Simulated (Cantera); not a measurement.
Source: NASA polynomial tables (part measured, part estimated), evaluated in Cantera. Values are per mole of reaction as written; species without (g) are pure solids or liquids, kept so even where they would boil at 1 bar. TiN, TiC: taken at fixed stoichiometry.

**Question.** Between 2298 and 2973 K, where is each reaction favourable under standard conditions?
- TiC + N(g) ⇌ C + TiN
- Ti + N(g) ⇌ TiN

**Answer.** 
- TiC + N(g) ⇌ C + TiN: ΔG° is -295 kJ at 2298 K and -200 kJ at 2973 K; it stays negative (K > 1). ΔH° is -618 kJ and ΔS° -140 J/K at 2973 K.
- Ti + N(g) ⇌ TiN: ΔG° is -445 kJ at 2298 K and -332 kJ at 2973 K; it stays negative (K > 1). ΔH° is -832 kJ and ΔS° -168 J/K at 2973 K.
